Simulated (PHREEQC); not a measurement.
PHREEQC input (ion-association model, phreeqc.dat):

```
SOLUTION 1
  temp 73
  units mmol/kgw
  pH 7 charge
  N(5) 19
  Na 19
END
```

Output (species under 1e-08 mol/kgw left out):

```
Initial solution 1.

-----------------------------Solution composition------------------------------

	Elements           Molality       Moles

	N(5)              1.900e-02   1.900e-02
	Na                1.900e-02   1.900e-02

----------------------------Description of solution----------------------------

                                       pH  =   6.358      Charge balance
                                       pe  =   4.000
    Specific Conductance (µS/cm,  73°C)  = 4778
                        Density (g/cm³)  =   0.97701
                               Volume (L)  =   1.02518
                        Activity of water  =   0.999
                 Ionic strength (mol/kgw)  =   1.900e-02
                       Mass of water (kg)  =   1.000e+00
                 Total alkalinity (eq/kg)  =  -1.587e-16
                       Temperature (°C)  =  73.00
                  Electrical balance (eq)  =   5.039e-15
 Percent error, 100*(Cat-|An|)/(Cat+|An|)  =   0.00
                               Iterations  =   4
                                  Total H  = 1.110124e+02
                                  Total O  = 5.556322e+01

----------------------------Distribution of species----------------------------

                                               Log       Log       Log    mole V
   Species          Molality    Activity  Molality  Activity     Gamma  cm³/mol

   H+              4.968e-07   4.380e-07    -6.304    -6.358    -0.055      0.00
   OH-             4.968e-07   4.261e-07    -6.304    -6.370    -0.067     -4.18
   H2O             5.551e+01   9.994e-01     1.744    -0.000     0.000     18.46
N(5)          1.900e-02
   NO3-            1.900e-02   1.625e-02    -1.721    -1.789    -0.068     32.10
Na            1.900e-02
   Na+             1.900e-02   1.641e-02    -1.721    -1.785    -0.064      0.12

------------------------------Saturation indices-------------------------------

  Phase               SI** log IAP   log K(346 K,   1 atm)

  H2(g)           -20.91    -24.05   -3.13  H2
  H2O(g)           -0.46     -0.00    0.46  H2O
  O2(g)           -27.85    -30.95   -3.09  O2

**For a gas, SI = log10(fugacity). Fugacity = pressure * phi / 1 atm.
  For ideal gases, phi = 1.
```

This is a speciation only: nothing precipitates in the calculation. Away from 25 °C the constants follow the database's enthalpies or fits; those with neither stay at their 25 °C values. Rows of some solids may be left out of the saturation table. The pe isn't typed and stays at its default of 4, so the indices of metals, sulfur and redox gases mean little. Solids whose constants lack an enthalpy keep their 25 °C log K in the table.
